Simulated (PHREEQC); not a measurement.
PHREEQC input (Pitzer model, pitzer.dat):

```
SOLUTION 1
  temp 25
  units mol/kgw
  pH 7 charge
  C(4) 0.26
  Na 0.52
END
```

Output (species under 1e-08 mol/kgw left out):

```
Initial solution 1.

-----------------------------Solution composition------------------------------

	Elements           Molality       Moles

	C(4)              2.600e-01   2.600e-01
	Na                5.200e-01   5.200e-01

----------------------------Description of solution----------------------------

                                       pH  =  11.474      Charge balance
                                       pe  =   4.000
    Specific Conductance (µS/cm,  25°C)  = 34068
                        Density (g/cm³)  =   1.02475
                               Volume (L)  =   1.00282
                        Activity of water  =   0.989
                 Ionic strength (mol/kgw)  =   7.755e-01
                       Mass of water (kg)  =   1.000e+00
                 Total alkalinity (eq/kg)  =   5.200e-01
                       Total CO2 (mol/kg)  =   2.600e-01
                       Temperature (°C)  =  25.00
                  Electrical balance (eq)  =  -5.990e-12
 Percent error, 100*(Cat-|An|)/(Cat+|An|)  =  -0.00
                               Iterations  =  14
                         Gamma iterations  =   3
                      Osmotic coefficient  =   0.76388
                         Density of water  =   0.99704
                                  Total H  = 1.110215e+02
                                  Total O  = 5.629074e+01

----------------------------Distribution of species----------------------------

                                                    MacInnes  MacInnes
                                MacInnes       Log       Log       Log    mole V
   Species          Molality    Activity  Molality  Activity     Gamma  cm³/mol

   OH-             4.524e-03   2.983e-03    -2.344    -2.525    -0.181     -2.46
   H2O             5.551e+01   9.893e-01     1.744    -0.005     0.000     18.07
C(4)          2.600e-01
   CO3-2           2.555e-01   3.629e-02    -0.593    -1.440    -0.848     -0.11
   HCO3-           4.524e-03   2.660e-03    -2.344    -2.575    -0.231     26.83
   CO2             1.813e-08   1.981e-08    -7.742    -7.703     0.038     34.43
Na            5.200e-01
   Na+             5.200e-01   3.062e-01    -0.284    -0.514    -0.230     -0.44

------------------------------Saturation indices-------------------------------

  Phase               SI** log IAP   log K(298 K,   1 atm)

  CO2(g)           -6.24     -7.70   -1.47  CO2
  H2O(g)           -1.51     -0.00    1.50  H2O
  Nahcolite        -2.69    -13.43  -10.74  NaHCO3
  Natron           -1.69     -2.52   -0.82  Na2CO3:10H2O
  Trona            -4.52    -15.91  -11.38  Na3H(CO3)2:2H2O

**For a gas, SI = log10(fugacity). Fugacity = pressure * phi / 1 atm.
  For ideal gases, phi = 1.
```

No solid was allowed to form. Rows of some solids may be left out of the saturation table. The pe isn't typed and stays at its default of 4, so the indices of metals, sulfur and redox gases mean little.
